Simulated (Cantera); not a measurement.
Predominance diagram of Cr at 652 °C against the partial pressures of O2 and N2 (log10, bar). Source: NASA polynomial tables (part measured, part estimated), evaluated in Cantera. Candidates: Cr(s), CrN(s), Cr2N(s), Cr2O3(s). Only these pure phases compete in this equilibrium. 

### Question
Which phase is stable at these pairs, and which metal-bearing vapour leads over it? (0, -21); (-36.6, -18.9); (-43, -16.8); (-17.2, -12.6); (-8.6, -21); (-6.5, -16.8); (-28, 0)

### Answer
| log p(O2) | log p(N2) | phase | chief vapour | log p (bar) |
|---|---|---|---|---|
| 0 | -21 | Cr2O3(s) | CrO3 | -12.1 |
| -36.6 | -18.9 | Cr(s) | Cr | -14.7 |
| -43 | -16.8 | Cr(s) | Cr | -14.7 |
| -17.2 | -12.6 | Cr2O3(s) | CrO2 | -23.2 |
| -8.6 | -21 | Cr2O3(s) | CrO3 | -18.6 |
| -6.5 | -16.8 | Cr2O3(s) | CrO3 | -17.0 |
| -28 | 0 | Cr2O3(s) | Cr | -18.8 |
